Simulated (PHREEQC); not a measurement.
Predominance of Cu at 40 °C: total Cu 3e-05 mol/kgw, in an inert sodium salt; pH is set by adding NaOH or an inert acid, and the ionic strength runs from 0.10 to 0.91 mol/kgw over the map. No CO2 enters from the air. The second axis is log10 of total C(4) in mol/kgw; Cu is present as Cu(2), under 0.21 atm of O2. The run lets Tenorite, Malachite precipitate or redissolve, and no other solid.  Each point names the form that holds most of the Cu.

All values are PHREEQC results (ion-association model, wateq4f.dat), not measurements.

```
log total C(4) | pH from 4 to 13 in steps of 0.56
    -1 | B B D D C C C C A A A A A A A A A
  -1.5 | B B B D C C C C A A A A A A A A A
    -2 | B B B B C C C A A A A A A A A A A
  -2.5 | B B B B C C A A A A A A A A A A A
    -3 | B B B B C A A A A A A A A A A A A
  -3.5 | B B B B A A A A A A A A A A A A A
    -4 | B B B B A A A A A A A A A A A A A
  -4.5 | B B B B A A A A A A A A A A A A A
    -5 | B B B B A A A A A A A A A A A A A
  -5.5 | B B B B A A A A A A A A A A A A A
    -6 | B B B B A A A A A A A A A A A A A
  -6.5 | B B B B A A A A A A A A A A A A A
    -7 | B B B B A A A A A A A A A A A A A
```

Key: A = Tenorite (solid), B = Cu+2, C = Malachite (solid), D = CuHCO3+.

Phases and species missing from the database can't appear, and slow reactions may keep a real system off this map. At this temperature some constants are extrapolated from 25 °C, and those without enthalpy data are left unchanged.
